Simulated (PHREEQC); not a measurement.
## Acid mine or pickling water

Synthetic water in mg/L, 25 °C, pH 3.43, pe 9.3:

```
constituent  mg/L
-----------  ----
Na            407
K            22.6
Ca            194
Mg           69.6
Cl            103
S(6) as SO4  1550
Fe(3)        3.68
```

Valence states are taken as typed.

Equilibrium calculation in PHREEQC: ion-association model, wateq4f.dat.

**Question.** Give the saturation index SI = log(IAP/K) of Jarosite-K (KFe3(SO4)2(OH)6), Fe(OH)3(a) (Fe(OH)3), Epsomite (MgSO4:7H2O), Mirabilite (Na2SO4:10H2O), Goethite (FeOOH), Hematite (Fe2O3), Gypsum (CaSO4:2H2O), before anything precipitates. Which could form?

**Answer.** Jarosite-K +2.94; Fe(OH)3(a) -0.95; Epsomite -3.16; Mirabilite -4.81; Goethite +4.94; Hematite +11.89; Gypsum -0.47. Supersaturated: Jarosite-K, Goethite, Hematite. (pH 3.43.)

A positive SI says that a solid can form, not how fast.
